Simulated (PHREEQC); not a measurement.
A solution holds 1.8 mmol/kgw HF, 61 mmol/kgw CsF and 0.067 mmol/kgw (NH4)2SiF6, at 30 °C. Closed to the air; pH follows from the charge balance.

The numbers come from PHREEQC with the ion-association model, wateq4f.dat.

### Question
Give the saturation index SI = log(IAP/K) of Quartz (SiO2), Chalcedony (SiO2), SiO2(a) (SiO2), before anything precipitates. Which could form?

### Answer
Quartz -3.75; Chalcedony -4.17; SiO2(a) -4.99. All of them are undersaturated. (pH 4.74.)

SiF6-2 is the database's only silicon fluoride.

A positive SI says that a solid can form, not how fast.
